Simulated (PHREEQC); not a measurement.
PHREEQC input (ion-association model, wateq4f.dat):

```
SOLUTION 1
  temp 29
  units mol/kgw
  pH 7 charge
  F 0.06013
  K 0.00013
END
```

Output:

```
Initial solution 1.

-----------------------------Solution composition------------------------------

	Elements           Molality       Moles

	F                 6.013e-02   6.013e-02
	K                 1.300e-04   1.300e-04

----------------------------Description of solution----------------------------

                                       pH  =   2.248      Charge balance
                                       pe  =   4.000
                        Activity of water  =   0.999
                 Ionic strength (mol/kgw)  =   6.218e-03
                       Mass of water (kg)  =   1.000e+00
                 Total alkalinity (eq/kg)  =  -6.000e-02
                       Temperature (°C)  =  29.00
                  Electrical balance (eq)  =  -7.828e-12
 Percent error, 100*(Cat-|An|)/(Cat+|An|)  =  -0.00
                               Iterations  =   8
                                  Total H  = 1.110724e+02
                                  Total O  = 5.550622e+01

----------------------------Distribution of species----------------------------

                                               Log       Log       Log    mole V
   Species          Molality    Activity  Molality  Activity     Gamma  cm³/mol

   H+              6.088e-03   5.645e-03    -2.215    -2.248    -0.033      0.00
   OH-             2.595e-12   2.383e-12   -11.586   -11.623    -0.037     (0)
   H2O             5.551e+01   9.990e-01     1.744    -0.000     0.000     18.09
F             6.013e-02
   HF              4.418e-02   4.424e-02    -1.355    -1.354     0.001     (0)
   F-              5.293e-03   4.860e-03    -2.276    -2.313    -0.037     (0)
   H2F2            4.405e-03   4.411e-03    -2.356    -2.355     0.001     (0)
   HF2-            9.250e-04   8.492e-04    -3.034    -3.071    -0.037     (0)
H(0)          4.332e-16
   H2              2.166e-16   2.169e-16   -15.664   -15.664     0.001     (0)
K             1.300e-04
   K+              1.300e-04   1.194e-04    -3.886    -3.923    -0.037     (0)
O(0)          0.000e+00
   O2              0.000e+00   0.000e+00   -59.780   -59.780     0.001     (0)

------------------------------Saturation indices-------------------------------

  Phase               SI** log IAP   log K(302 K,   1 atm)

  H2(g)           -12.50    -15.66   -3.17  H2
  H2O(g)           -1.41     -0.00    1.41  H2O
  O2(g)           -56.86    -59.78   -2.92  O2

**For a gas, SI = log10(fugacity). Fugacity = pressure * phi / 1 atm.
  For ideal gases, phi = 1.
```

Precipitation was switched off in this run. wateq4f.dat counts part of the HF as a dimer, H2F2, which phreeqc.dat doesn't know; its constant is uncertain. Rows of some solids may be left out of the saturation table. The pe isn't typed and stays at its default of 4, so the indices of metals, sulfur and redox gases mean little.
